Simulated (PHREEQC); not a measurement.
Part of a PHREEQC output (ion-association model, phreeqc.dat) (species under 1e-09 mol/kgw left out):

```
Initial solution 1.

-----------------------------Solution composition------------------------------

	Elements           Molality       Moles

	C(4)              1.335e-05   1.335e-05  Equilibrium with CO2(g)
	F                 1.000e+00   1.000e+00
	Si                3.900e-07   3.900e-07

----------------------------Description of solution----------------------------

                                       pH  =   1.276      Charge balance
                                       pe  =   4.000
    Specific Conductance (µS/cm,  25°C)  = 19532
                        Density (g/cm³)  =   1.00479
                               Volume (L)  =   1.01514
                        Activity of water  =   0.983
                 Ionic strength (mol/kgw)  =   6.279e-02
                       Mass of water (kg)  =   1.000e+00
                 Total alkalinity (eq/kg)  =  -1.000e+00
                       Total CO2 (mol/kg)  =   1.335e-05
                       Temperature (°C)  =  25.00
                  Electrical balance (eq)  =  -7.284e-18
 Percent error, 100*(Cat-|An|)/(Cat+|An|)  =  -0.00
                               Iterations  =  18
                                  Total H  = 1.120124e+02
                                  Total O  = 5.550624e+01

----------------------------Distribution of species----------------------------

                                               Log       Log       Log    mole V
   Species          Molality    Activity  Molality  Activity     Gamma  cm³/mol

   H+              6.279e-02   5.302e-02    -1.202    -1.276    -0.073      0.00
   H2O             5.551e+01   9.828e-01     1.744    -0.008     0.000     18.07
C(4)          1.335e-05
   CO2             1.335e-05   1.355e-05    -4.874    -4.868     0.006     34.43
F             1.000e+00
   HF              8.887e-01   9.016e-01    -0.051    -0.045     0.006     12.50
   HF2-            4.854e-02   3.922e-02    -1.314    -1.406    -0.093     22.27
   F-              1.425e-02   1.134e-02    -1.846    -1.945    -0.099     -1.11
   SiF6-2          3.900e-07   1.694e-07    -6.409    -6.771    -0.362     43.40
Si            3.900e-07
   SiF6-2          3.900e-07   1.694e-07    -6.409    -6.771    -0.362     43.40

------------------------------Saturation indices-------------------------------

  Phase               SI** log IAP   log K(298 K,   1 atm)

  Chalcedony      -16.64    -20.19   -3.55  SiO2
  CO2(g)           -3.40     -4.87   -1.47  CO2	 Pressure   0.0 atm, phi 1.000
  H2(g)           -10.60    -13.70   -3.10  H2
  H2O(g)           -1.51     -0.01    1.50  H2O
  O2(g)           -62.10    -64.99   -2.89  O2
  Quartz          -16.21    -20.19   -3.98  SiO2
  SiO2(a)         -17.48    -20.19   -2.71  SiO2

**For a gas, SI = log10(fugacity). Fugacity = pressure * phi / 1 atm.
  For ideal gases, phi = 1.
```

**Question.** What share of the F does its main species hold, and what mean charge does dissolved F carry?

**Answer.** HF holds 89 % of the F; over all its species the charge per F is -0.06.

No solid was allowed to form. Species that the database lacks are ignored. SiF6-2 is the database's only silicon fluoride. Rows of some solids may be left out of the saturation table. The pe isn't typed and stays at its default of 4, so the indices of metals, sulfur and redox gases mean little. The printed conductance leaves out ions that have no diffusion coefficient in the database.
